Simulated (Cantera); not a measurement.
Charge: 1 mol HMDSO, 1.8 mol O3, a varied amount of N2, held at 8.10 Pa.

Cantera equilibrium calculation (NASA polynomials, part measured and part estimated; ideal gas, pure solids and liquids). Candidate condensed phases: C, C6H6, C7H8, C8H18, H2O, Si, SiC, SiO2, Si2N2O, Si3N4; 151 gas species. The feed counts by its element totals alone. N2 is the only nitrogen source here; it is nearly inert below about 1500 K, so the nitride shown seldom forms there in practice. Mutual solubility and eutectic melting of coexisting phases are not modelled. Rates play no part.

Stable condensed phases, one row left out:

```
T in K \ n(N2) in mol
           3 6.9  11  15  18  22  26
   1273    A   A   A   A   A   A   A
   1198    A   A   A   A   A   A   A
   1048    B   A   A   A   A   A   A
    973    C   C   C   B   B   B   B
    898    C   C   C   C   C   C   C
    823    C   C   C   C   C   C   C
    748    C   C   C   C   C   C   C
    673    C   C   C   C   C   C   C
    598    C   C   C   C   C   C   C
```

A: C + Si2N2O; B: C + SiO2 + Si2N2O; C: C + SiO2.

Q: Give the row for 1123 K.

A: 3: C + Si2N2O; 6.9: C + Si2N2O; 11: C + Si2N2O; 15: C + Si2N2O; 18: C + Si2N2O; 22: C + Si2N2O; 26: C + Si2N2O.
